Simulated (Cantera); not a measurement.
Standard-state values (1 bar) from the NASA 1993 polynomials, evaluated with Cantera. Values are per mole of reaction as written; species without (g) are pure solids or liquids, kept so even where they would boil at 1 bar.

3 H₂(g) + 6 Cs + 2 O₃(g) = 6 CsOH

| T (K) | ΔH° (kJ) | ΔS° (J/K) | ΔG° (kJ) | log10 K | condensed phases |
|---|---|---|---|---|---|
| 425 | -2780.3 | -788.5 | -2445.2 | 300.52 | Cs(l), CsOH(s) |
| 500 | -2735.6 | -696.9 | -2387.2 | 249.38 | Cs(l), CsOH(s) |
| 575 | -2725.6 | -678.3 | -2335.6 | 212.17 | Cs(l), CsOH(s) |
| 650 | [?] | [?] | [?] | [?] | Cs(l), CsOH(l) |
| 725 | [?] | [?] | [?] | [?] | Cs(l), CsOH(l) |
| 800 | -2671.1 | -591.7 | -2197.7 | 143.49 | Cs(l), CsOH(l) |
| 875 | -2662.3 | -581.3 | -2153.7 | 128.57 | Cs(l), CsOH(l) |
| 950 | -2653.8 | -571.9 | -2110.5 | 116.04 | Cs(l), CsOH(l) |
| 1025 | [?] | [?] | [?] | [?] | Cs(l), CsOH(l) |
| 1100 | -2638.0 | -556.4 | -2025.9 | 96.20 | Cs(l), CsOH(l) |
| 1175 | -2630.8 | -550.1 | -1984.4 | 88.21 | Cs(l), CsOH(l) |

What belongs in the gaps?


- 650, ΔH° (kJ): -2689.1
- 650, ΔS° (J/K): -616.6
- 650, ΔG° (kJ): -2288.2
- 650, log10 K: 183.88
- 725, ΔH° (kJ): -2680.0
- 725, ΔS° (J/K): -603.5
- 725, ΔG° (kJ): -2242.5
- 725, log10 K: 161.56
- 1025, ΔH° (kJ): -2645.7
- 1025, ΔS° (J/K): -563.7
- 1025, ΔG° (kJ): -2067.9
- 1025, log10 K: 105.38
